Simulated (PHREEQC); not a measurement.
Part of a PHREEQC output (ion-association model, phreeqc.dat) (species under 1e-09 mol/kgw left out):

```
Initial solution 1.

-----------------------------Solution composition------------------------------

	Elements           Molality       Moles

	Br                1.500e-03   1.500e-03
	C(4)              1.350e-05   1.350e-05  Equilibrium with CO2(g)
	F                 1.260e-02   1.260e-02
	P                 3.100e-02   3.100e-02
	Si                6.800e-07   6.800e-07
	Tma               1.600e-03   1.600e-03

----------------------------Description of solution----------------------------

                                       pH  =   1.932      Charge balance
                                       pe  =   4.000
    Specific Conductance (µS/cm,  25°C)  = 4674
                        Density (g/cm³)  =   0.99909
                               Volume (L)  =   1.00445
                        Activity of water  =   0.999
                 Ionic strength (mol/kgw)  =   1.457e-02
                       Mass of water (kg)  =   1.000e+00
                 Total alkalinity (eq/kg)  =  -4.350e-02
                       Total CO2 (mol/kg)  =   1.350e-05
                       Temperature (°C)  =  25.00
                  Electrical balance (eq)  =  -1.973e-17
 Percent error, 100*(Cat-|An|)/(Cat+|An|)  =  -0.00
                               Iterations  =  13
                                  Total H  = 1.111179e+02
                                  Total O  = 5.563024e+01

----------------------------Distribution of species----------------------------

                                               Log       Log       Log    mole V
   Species          Molality    Activity  Molality  Activity     Gamma  cm³/mol

   H+              1.297e-02   1.169e-02    -1.887    -1.932    -0.045      0.00
   H2O             5.551e+01   9.990e-01     1.744    -0.000     0.000     18.07
Br            1.500e-03
   Br-             1.500e-03   1.322e-03    -2.824    -2.879    -0.055     24.64
C(4)          1.350e-05
   CO2             1.350e-05   1.355e-05    -4.870    -4.868     0.001     34.43
F             1.260e-02
   HF              1.176e-02   1.180e-02    -1.929    -1.928     0.001     12.50
   F-              7.628e-04   6.735e-04    -3.118    -3.172    -0.054     -1.23
   HF2-            3.444e-05   3.050e-05    -4.463    -4.516    -0.053     22.14
   SiF6-2          6.798e-07   4.235e-07    -6.168    -6.373    -0.206     42.91
P             3.100e-02
   H3PO4           1.873e-02   1.879e-02    -1.728    -1.726     0.001     47.41
   H2PO4-          1.227e-02   1.092e-02    -1.911    -1.962    -0.051     33.31
   HPO4-2          9.314e-08   5.803e-08    -7.031    -7.236    -0.206      7.05
Si            6.800e-07
   SiF6-2          6.798e-07   4.235e-07    -6.168    -6.373    -0.206     42.91
Tma           1.600e-03
   Tma+            1.600e-03   1.416e-03    -2.796    -2.849    -0.053     (0)

------------------------------Saturation indices-------------------------------

  Phase               SI** log IAP   log K(298 K,   1 atm)

  Chalcedony       -6.24     -9.79   -3.55  SiO2
  CO2(g)           -3.40     -4.87   -1.47  CO2	 Pressure   0.0 atm, phi 1.000
  H2(g)           -11.91    -15.01   -3.10  H2
  H2O(g)           -1.50     -0.00    1.50  H2O
  O2(g)           -59.46    -62.35   -2.89  O2
  Quartz           -5.81     -9.79   -3.98  SiO2
  SiO2(a)          -7.08     -9.79   -2.71  SiO2

**For a gas, SI = log10(fugacity). Fugacity = pressure * phi / 1 atm.
  For ideal gases, phi = 1.
```

### Question
What share of the P does its main species hold, and what mean charge does dissolved P carry?

### Answer
H3PO4 holds 60 % of the P; over all its species the charge per P is -0.40.

Precipitation was switched off in this run. Complexes and solids missing from the database can't appear. (CH3)4N+ isn't in the database: it is added as a free cation with an ion size of 4 Å. SiF6-2 is the database's only silicon fluoride. Rows of some solids may be left out of the saturation table. The pe isn't typed and stays at its default of 4, so the indices of metals, sulfur and redox gases mean little. The printed conductance leaves out ions that have no diffusion coefficient in the database.
